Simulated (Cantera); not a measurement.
Cantera with NASA thermochemical tables; ideal gases at 1 bar, condensed phases pure. Values are per mole of reaction as written; species without (g) are pure solids or liquids, kept so even where they would boil at 1 bar.

Question: Between 1298 and 1673 K, where is each reaction favourable under standard conditions?
- 3 CrN + 2 Cr₂O₃ = 7 Cr + 3 NO₂(g)
- Cr₂O₃ + NO(g) = Cr₂N + 2 O₂(g)
- N₂O(g) + Cr = NO(g) + CrN

Answer: 
- 3 CrN + 2 Cr₂O₃ = 7 Cr + 3 NO₂(g): ΔG° is 1989 kJ at 1298 K and 1790 kJ at 1673 K; it stays positive (K < 1). ΔH° is 2687 kJ and ΔS° 536 J/K at 1673 K.
- Cr₂O₃ + NO(g) = Cr₂N + 2 O₂(g): ΔG° is 688 kJ at 1298 K and 622 kJ at 1673 K; it stays positive (K < 1). ΔH° is 917 kJ and ΔS° 176 J/K at 1673 K.
- N₂O(g) + Cr = NO(g) + CrN: ΔG° is -121 kJ at 1298 K and -125 kJ at 1673 K; it stays negative (K > 1). ΔH° is -107 kJ and ΔS° 11 J/K at 1673 K.
